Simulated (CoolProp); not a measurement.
The fluid at 293.15 K and 0.106 MPa is compressed adiabatically to 0.808 MPa with isentropic efficiency 0.8. The same conditions are run with several fluids, on thermodynamics alone (safety and materials aside).

Computed with CoolProp (reference Helmholtz-energy equation of state of each fluid (c-C4F8 (RC318): Platzer 1990; R22: Kamei 1995; R1123: Akasaka 2020; R143a: Lemmon and Jacobsen 2000; propane: Lemmon 2009)). The equations of Platzer and Polt are older, rougher fits.

```
fluid           work (kJ/kg)  final temperature (K)  final density (kg/m³)
--------------  ------------  ---------------------  ---------------------
c-C4F8 (RC318)          29.8                  339.3                   70.1
R22                     80.8                  412.4                   21.2
R1123                   83.2                  388.9                   21.3
R143a                   79.1                  378.0                   23.0
propane                  152                  381.5                   12.0
```
